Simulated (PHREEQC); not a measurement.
Consider water at 65 °C with 3.9 mmol/kgw HF, 91 mmol/kgw NaF, 1.8 mmol/kgw H4SiO4, 1.1 mmol/kgw H3PO4 and 1.9 mmol/kgw Na2CO3. Closed to the air; pH follows from the charge balance.

Computed with PHREEQC (ion-association model, phreeqc.dat).

Precipitation was switched off in this run.

Question: Order these F species by the share of F that they hold, largest first: NaF, SiF6-2, HF2-, HF, F-.

Answer: F- (94 %), NaF (2.9 %), SiF6-2 (1.9 %), HF (0.43 %), HF2- (0.34 %)

The pH is 5.72 and the ionic strength 0.0925 mol/kgw. The solution is supersaturated, for example in Quartz (slow to form), Chalcedony (slow to form), so a real one may precipitate; this is no full list. Constants without temperature data keep their 25 °C values here. SiF6-2 is the database's only silicon fluoride.
